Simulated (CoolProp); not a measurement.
A simple Rankine cycle with diethyl ether: condensing at 324.15 K, boiler at 2.32 MPa, turbine inlet 547 K, turbine efficiency 0.85, pump efficiency 0.6, no recuperator. Each further row changes one setting.

Model: reference Helmholtz-energy equation of state, Thol 2014, in CoolProp.

| case | thermal efficiency (%) | net work (kJ/kg) | heat in (kJ/kg) | turbine exit temperature (K) | volume ratio over the turbine |
|---|---|---|---|---|---|
| as stated | ? | ? | 775 | 483.1 | ? |
| condensing temperature 316.15 K | ? | 124 | 794 | 477.6 | ? |
| boiler pressure 1.62 MPa | 12.8 | ? | 786 | ? | 8.99 |
| turbine efficiency 0.75 | 12.8 | 98.9 | 775 | 489.3 | ? |

Complete the blanks.


- as stated, thermal efficiency (%): 14.6
- as stated, net work (kJ/kg): 113
- as stated, volume ratio over the turbine: 13.2
- condensing temperature 316.15 K, thermal efficiency (%): 15.6
- condensing temperature 316.15 K, volume ratio over the turbine: 17.0
- boiler pressure 1.62 MPa, net work (kJ/kg): 101
- boiler pressure 1.62 MPa, turbine exit temperature (K): 493.7
- turbine efficiency 0.75, volume ratio over the turbine: 13.4
